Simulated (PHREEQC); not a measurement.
## Spent oxide etchant

A solution holds 0.0077 mol HF, 0.022 mol (NH4)2SiF6 and 7.02e-05 mol H3BO3 per kg of water, at 30 °C. Closed to the air; pH follows from the charge balance.

Computed with PHREEQC (ion-association model, phreeqc.dat).

Give the saturation index SI = log(IAP/K) of Quartz (SiO2), Chalcedony (SiO2), SiO2(a) (SiO2), before anything precipitates. Which could form?

Quartz -0.65; Chalcedony -1.07; SiO2(a) -1.89. All of them are undersaturated. (pH 2.72.)

SiF6-2 is the database's only silicon fluoride. Real BF4- forms and hydrolyses slowly; the run takes it at equilibrium.
